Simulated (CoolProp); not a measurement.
The fluid at 480.43 K and 2.4 MPa is throttled through a valve to 0.778 MPa with no heat exchange. The same conditions are run with several fluids, on thermodynamics alone (safety and materials aside).

Values from CoolProp's reference Helmholtz-energy equation of state of each fluid (R152A: Outcalt 1996; R123: Younglove 1994; isopentane: Lemmon 2006; cis-2-butene: Lemmon 2005; trans-2-butene: Lemmon 2005).

Task: Rank R152A, R123, isopentane, cis-2-butene, trans-2-butene by temperature change (K), highest first.

Result: R152A (-10.3), trans-2-butene (-12.0), cis-2-butene (-12.5), isopentane (-14.4), R123 (-17.4)

```json
[
 {"fluid": "R152A", "final density (kg/m³)": "13.6"},
 {"fluid": "R123", "final density (kg/m³)": "33.3"},
 {"fluid": "isopentane", "final density (kg/m³)": "15.8"},
 {"fluid": "cis-2-butene", "final density (kg/m³)": "11.8"},
 {"fluid": "trans-2-butene", "final density (kg/m³)": "11.8"}
]
```
